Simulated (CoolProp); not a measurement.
The fluid at 452.99 K and 0.139 MPa flows at 4.4 m/s in a round tube of 12.7 mm bore and 0.25 µm roughness, fully developed (64/Re and Nu = 3.66 if laminar; Colebrook and Gnielinski if turbulent). The same conditions are run with several fluids, on thermodynamics alone (safety and materials aside).

Values from CoolProp's reference Helmholtz-energy equation of state of each fluid (CHF3 (R23): Penoncello 2003; toluene: Lemmon 2006; isobutane: Bücker 2006; n-pentane: Thol 2019; sulfur hexafluoride: Guder 2009).

```json
[
 {"fluid": "CHF3 (R23)", "Reynolds number": "6660", "Darcy friction factor": "0.0345", "pressure drop (Pa/m)": "68.1", "heat-transfer coefficient (W/(m² K))": "40.8", "mass flow (kg/h)": "5.20"},
 {"fluid": "toluene", "Reynolds number": "18900", "Darcy friction factor": "0.0263", "pressure drop (Pa/m)": "70.3", "heat-transfer coefficient (W/(m² K))": "96.3", "mass flow (kg/h)": "7.04"},
 {"fluid": "isobutane", "Reynolds number": "10900", "Darcy friction factor": "0.0303", "pressure drop (Pa/m)": "49.9", "heat-transfer coefficient (W/(m² K))": "91.2", "mass flow (kg/h)": "4.34"},
 {"fluid": "n-pentane", "Reynolds number": "14800", "Darcy friction factor": "0.0279", "pressure drop (Pa/m)": "57.6", "heat-transfer coefficient (W/(m² K))": "107", "mass flow (kg/h)": "5.43"},
 {"fluid": "sulfur hexafluoride", "Reynolds number": "13800", "Darcy friction factor": "0.0284", "pressure drop (Pa/m)": "117", "heat-transfer coefficient (W/(m² K))": "76.1", "mass flow (kg/h)": "10.9"}
]
```

Transport values come from each fluid's own correlations; those of n-pentane are estimates that may be off by 10 % or more.
